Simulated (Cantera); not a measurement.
Source: NASA polynomial tables (part measured, part estimated), evaluated in Cantera. Values are per mole of reaction as written; species without (g) are pure solids or liquids, kept so even where they would boil at 1 bar. TiO: taken at fixed stoichiometry.

5 N2O(g) + 3 Ti3O5 → 9 Ti + 10 NO2(g), with ΔH° = 7311.4 kJ and ΔS° = 1189.7 J/K at 300 K.

Question: How far is the shortcut ΔG° ≈ ΔH°(300 K) − T·ΔS°(300 K) from the full temperature-dependent value at 1673, 1823, 1973, 2123, 2273, 2423 K?

Answer: 
```json
[
 {"T (K)": "1673", "shortcut (kJ)": "5321.1", "full (kJ)": "5556.3", "difference (kJ)": "-235.2", "difference in log10 K": "7.34", "condensed phases": "Ti3O5(s), Ti(β)"},
 {"T (K)": "1823", "shortcut (kJ)": "5142.6", "full (kJ)": "5413.1", "difference (kJ)": "-270.5", "difference in log10 K": "7.75", "condensed phases": "Ti3O5(s), Ti(β)"},
 {"T (K)": "1973", "shortcut (kJ)": "4964.2", "full (kJ)": "5269.6", "difference (kJ)": "-305.5", "difference in log10 K": "8.09", "condensed phases": "Ti3O5(s), Ti(l)"},
 {"T (K)": "2123", "shortcut (kJ)": "4785.7", "full (kJ)": "5137.4", "difference (kJ)": "-351.7", "difference in log10 K": "8.65", "condensed phases": "Ti3O5(l), Ti(l)"},
 {"T (K)": "2273", "shortcut (kJ)": "4607.3", "full (kJ)": "5025.7", "difference (kJ)": "-418.4", "difference in log10 K": "9.62", "condensed phases": "Ti3O5(l), Ti(l)"},
 {"T (K)": "2423", "shortcut (kJ)": "4428.8", "full (kJ)": "4914.9", "difference (kJ)": "-486.1", "difference in log10 K": "10.48", "condensed phases": "Ti3O5(l), Ti(l)"}
]
```
The shortcut ignores heat capacities and the phase changes listed.
